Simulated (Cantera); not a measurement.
Predominance diagram of Mg at 925 K against the partial pressures of O2 and Cl2 (log10, bar). Cantera with NASA thermochemical tables; ideal gases at 1 bar, condensed phases pure. Candidates: Mg(l), MgCl2(s), MgO(s). Only these pure phases compete in this equilibrium. Not in the tables: oxide halides.

### Question
Which phase is stable at these pairs, and which metal-bearing vapour leads over it? (-20.8, -0.9); (0, -13); (-27.2, -2.8); (-32, -10.2); (-6.4, -1.9); (-27.2, -9.3); (-22.4, -1.9)

### Answer
| log p(O2) | log p(Cl2) | phase | chief vapour | log p (bar) |
|---|---|---|---|---|
| -20.8 | -0.9 | MgCl2(s) | MgCl2 | -4.7 |
| 0 | -13 | MgO(s) | MgCl2 | -18.1 |
| -27.2 | -2.8 | MgCl2(s) | MgCl2 | -4.7 |
| -32 | -10.2 | MgCl2(s) | MgCl2 | -4.7 |
| -6.4 | -1.9 | MgCl2(s) | MgCl2 | -4.7 |
| -27.2 | -9.3 | MgCl2(s) | MgCl2 | -4.7 |
| -22.4 | -1.9 | MgCl2(s) | MgCl2 | -4.7 |
